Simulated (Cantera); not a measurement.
An adiabatic, constant-volume homogeneous reactor starts with 4.26 % C2H4, 10.6 % O2, 85.1 % N2, equivalence ratio 1.2, at 1498 K and 10.0 bar.

Model: GRI-Mech 3.0 (53 species, 325 reactions), integrated in Cantera. GRI-Mech 3.0 was tuned for natural gas; its chemistry of ethylene as a main component is partial and can be far from experiment.

One state of this run: T (K) = 2834; P (bar) = 19.4; x C2H4 = <1e-12; x O2 = 0.00184; x H2O2 = 1.77e-7; x HCO = 1.43e-7; x H2 = 0.00924; x CH3 = <1e-12. x: mole fraction; the columns are a selection and need not sum to one.

Which value of t (s) does it belong to?
A. 5.79e-6
B. 1.68e-5
C. 2.00e-6
D. 0.000140

D, 0.000140
